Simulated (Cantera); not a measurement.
Predominance diagram of Mg at 727 °C against the partial pressures of O₂ and Cl₂ (log10, bar). Cantera with NASA thermochemical tables; ideal gases at 1 bar, condensed phases pure. Candidates: Mg(l), MgCl₂(l), MgO(s). Only these pure phases compete in this equilibrium. Not in the tables: oxide halides.

Task: Which phase is stable at these pairs, and which metal-bearing vapour leads over it? (-14, -8.3); (-23.5, -8.3); (-5.8, -17.7); (-5.8, -20.8); (-12.6, -8.3); (-23.5, -27); (-8.5, -2.1)

Result: 
```tsv
log p(O₂)	log p(Cl₂)	phase	chief vapour	log p (bar)
-14	-8.3	MgO(s)	MgCl₂	-5.6
-23.5	-8.3	MgCl₂(l)	MgCl₂	-3.7
-5.8	-17.7	MgO(s)	MgCl₂	-19.1
-5.8	-20.8	MgO(s)	MgCl₂	-22.2
-12.6	-8.3	MgO(s)	MgCl₂	-6.3
-23.5	-27	MgO(s)	Mg	-15.8
-8.5	-2.1	MgCl₂(l)	MgCl₂	-3.7
```
